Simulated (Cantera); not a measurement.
Predominance diagram of Fe at 1775 K against the partial pressures of O2 and H2O (log10, bar). Cantera with NASA thermochemical tables; ideal gases at 1 bar, condensed phases pure. Candidates: Fe(δ), FeO(l), Fe2O3(s), Fe3O4(s). Only these pure phases compete in this equilibrium. FeO: taken at fixed stoichiometry.

```
log p(H2O) \ log p(O2)
        columns: -15, -14, -13, -12, -11, -10, -9, -8, -7, -6, -5, -4, -3, -2, -1, 0
      1  A A A A A A A B B B B C C C C C
      0  A A A A A D B B B B B C C C C C
     -1  A A A D D D B B B B B C C C C C
     -2  A D D D D D B B B B B C C C C C
     -3  D D D D D D B B B B B C C C C C
     -4  D D D D D D B B B B B C C C C C
     -5  D D D D D D B B B B B C C C C C
     -6  D D D D D D B B B B B C C C C C
     -7  D D D D D D B B B B B C C C C C
     -8  D D D D D D B B B B B C C C C C
     -9  D D D D D D B B B B B C C C C C
    -10  D D D D D D B B B B B C C C C C
    -11  D D D D D D B B B B B C C C C C
```

A: out of reach (another gas would pass 10 bar, or a non-metal would condense); B: FeO(l); C: Fe3O4(s); D: Fe(δ).
